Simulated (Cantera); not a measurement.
Cantera run:

```python
import numpy as np
import cantera as ct

gas_names = """
    OH H2 CL CL2 H2O2 PbO HCL Pb H
""".split()
cond_names = """
    PbCL2(s) PbCL2(L) PbO(rd) PbO(yw) PbO(L) Pb(cr) Pb(L)
""".split()


# ... load() reads the species with a 1 bar reference pressure and builds the phases ...
species = {s.name: s for s in load("nasa_gas.yaml", gas_names) + load("nasa_condensed.yaml", cond_names)}
# Each term lists the table entries of one substance; the one whose range holds T is used.
reactions = {
    '2 PbCl2 + 2 OH(g) = H2(g) + 4 Cl(g) + 2 PbO':
        [(-2, ['PbCL2(s)', 'PbCL2(L)']), (-2, ['OH']), (1, ['H2']), (4, ['CL']), (2, ['PbO(rd)', 'PbO(yw)', 'PbO(L)'])],
    'Cl2(g) + 2 Pb + H2O2(g) = 2 PbO(g) + 2 HCl(g)':
        [(-1, ['CL2']), (-2, ['Pb(cr)', 'Pb(L)']), (-1, ['H2O2']), (2, ['PbO']), (2, ['HCL'])],
    'H2O2(g) + 2 Pb(g) + 2 Cl(g) = 2 HCl(g) + 2 PbO':
        [(-1, ['H2O2']), (-2, ['Pb']), (-2, ['CL']), (2, ['HCL']), (2, ['PbO(rd)', 'PbO(yw)', 'PbO(L)'])],
    'PbCl2 + 2 H(g) = Pb + 2 HCl(g)':
        [(-1, ['PbCL2(s)', 'PbCL2(L)']), (-2, ['H']), (1, ['Pb(cr)', 'Pb(L)']), (2, ['HCL'])],
}


def pick(names, T):
    return next(species[n] for n in names if species[n].thermo.min_temp <= T <= species[n].thermo.max_temp)


results = []
for label, terms in reactions.items():
    print(label)
    print("     T/K   dH/kJ  dS/(J/K)   dG/kJ   log10 K")
    for T in [623, 648, 673, 698, 723, 748]:
        used = [(nu, pick(names, T)) for nu, names in terms]
        dH = sum(nu * s.thermo.h(T) for nu, s in used) / 1e6
        dS = sum(nu * s.thermo.s(T) for nu, s in used) / 1e3
        dG = dH - T * dS / 1e3
        logK = -dG * 1e6 / (ct.gas_constant * T * np.log(10))
        results.append((label, T, dH, dS, dG, logK, [s.name for _, s in used]))
        print(f"{T:8g} {dH:8.1f} {dS:8.1f} {dG:8.1f} {logK:8.2f}")
```

It prints:

```
2 PbCl2 + 2 OH(g) = H2(g) + 4 Cl(g) + 2 PbO
     T/K   dH/kJ  dS/(J/K)   dG/kJ   log10 K
     623    686.6    284.5    509.3   -42.70
     648    686.6    284.5    502.2   -40.48
     673    686.5    284.4    495.1   -38.43
     698    686.5    284.3    488.0   -36.52
     723    686.4    284.2    480.9   -34.74
     748    686.2    284.0    473.8   -33.08
Cl2(g) + 2 Pb + H2O2(g) = 2 PbO(g) + 2 HCl(g)
     T/K   dH/kJ  dS/(J/K)   dG/kJ   log10 K
     623     78.4    241.5    -72.1     6.05
     648     77.8    240.7    -78.1     6.30
     673     77.3    239.9    -84.1     6.53
     698     76.8    239.1    -90.1     6.75
     723     76.2    238.4    -96.1     6.94
     748     75.7    237.7   -102.1     7.13
H2O2(g) + 2 Pb(g) + 2 Cl(g) = 2 HCl(g) + 2 PbO
     T/K   dH/kJ  dS/(J/K)   dG/kJ   log10 K
     623  -1111.3   -389.6   -868.6    72.83
     648  -1110.6   -388.4   -858.9    69.23
     673  -1109.9   -387.3   -849.2    65.91
     698  -1109.1   -386.2   -839.6    62.83
     723  -1108.4   -385.1   -829.9    59.96
     748  -1107.6   -384.1   -820.3    57.28
PbCl2 + 2 H(g) = Pb + 2 HCl(g)
     T/K   dH/kJ  dS/(J/K)   dG/kJ   log10 K
     623   -268.2     54.6   -302.2    25.34
     648   -269.2     53.1   -303.6    24.47
     673   -270.2     51.6   -304.9    23.66
     698   -271.2     50.1   -306.1    22.91
     723   -272.2     48.7   -307.4    22.21
     748   -273.2     47.3   -308.6    21.55
```

Cantera with NASA thermochemical tables; ideal gases at 1 bar, condensed phases pure. Condensed species are held in their standard states even where they would react or evaporate.
